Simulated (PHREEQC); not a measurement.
PHREEQC input (ion-association model, wateq4f.dat):

```
SOLUTION 1
  temp 25
  units mol/kgw
  pH 7 charge
  S(6) 1.2
  Cl 0.4
  Ca 0.2
END
```

Output (species under 1e-10 mol/kgw left out):

```
Initial solution 1.

-----------------------------Solution composition------------------------------

	Elements           Molality       Moles

	Ca                2.000e-01   2.000e-01
	Cl                4.000e-01   4.000e-01
	S(6)              1.200e+00   1.200e+00

----------------------------Description of solution----------------------------

                                       pH  =   0.033      Charge balance
                                       pe  =   4.000
                        Activity of water  =   0.950
                 Ionic strength (mol/kgw)  =   1.627e+00
                       Mass of water (kg)  =   1.000e+00
                 Total alkalinity (eq/kg)  =  -2.400e+00
                       Temperature (°C)  =  25.00
                  Electrical balance (eq)  =   1.159e-14
 Percent error, 100*(Cat-|An|)/(Cat+|An|)  =   0.00
                               Iterations  =  14
                                  Total H  = 1.134124e+02
                                  Total O  = 6.030622e+01

----------------------------Distribution of species----------------------------

                                               Log       Log       Log    mole V
   Species          Molality    Activity  Molality  Activity     Gamma  cm³/mol

   H+              1.268e+00   9.264e-01     0.103    -0.033    -0.136      0.00
   H2O             5.551e+01   9.502e-01     1.744    -0.022     0.000     18.07
Ca            2.000e-01
   CaHSO4+         1.256e-01   1.153e-01    -0.901    -0.938    -0.037     (0)
   Ca+2            5.983e-02   1.602e-02    -1.223    -1.795    -0.572     (0)
   CaSO4           1.461e-02   2.125e-02    -1.835    -1.673     0.163     (0)
Cl            4.000e-01
   Cl-             4.000e-01   2.305e-01    -0.398    -0.637    -0.239     (0)
S(6)          1.200e+00
   HSO4-           1.006e+00   5.988e-01     0.003    -0.223    -0.225     (0)
   CaHSO4+         1.256e-01   1.153e-01    -0.901    -0.938    -0.037     (0)
   SO4-2           5.352e-02   6.648e-03    -1.271    -2.177    -0.906     (0)
   CaSO4           1.461e-02   2.125e-02    -1.835    -1.673     0.163     (0)

------------------------------Saturation indices-------------------------------

  Phase               SI** log IAP   log K(298 K,   1 atm)

  Gypsum            0.56     -4.02   -4.58  CaSO4:2H2O
  H2(g)            -8.07    -11.22   -3.15  H2
  H2O(g)           -1.53     -0.02    1.51  H2O
  O2(g)           -67.10    -69.99   -2.89  O2
  Portlandite     -24.57     -1.77   22.80  Ca(OH)2

**For a gas, SI = log10(fugacity). Fugacity = pressure * phi / 1 atm.
  For ideal gases, phi = 1.
```

Precipitation was switched off in this run. Examples of supersaturated solids here: Gypsum. Others may be too. The ionic strength is past about 0.7 mol/kgw, beyond the range of this activity model, so the values are rough. Complexes and solids missing from the database can't appear. Rows of some solids may be left out of the saturation table. The pe isn't typed and stays at its default of 4, so the indices of metals, sulfur and redox gases mean little.
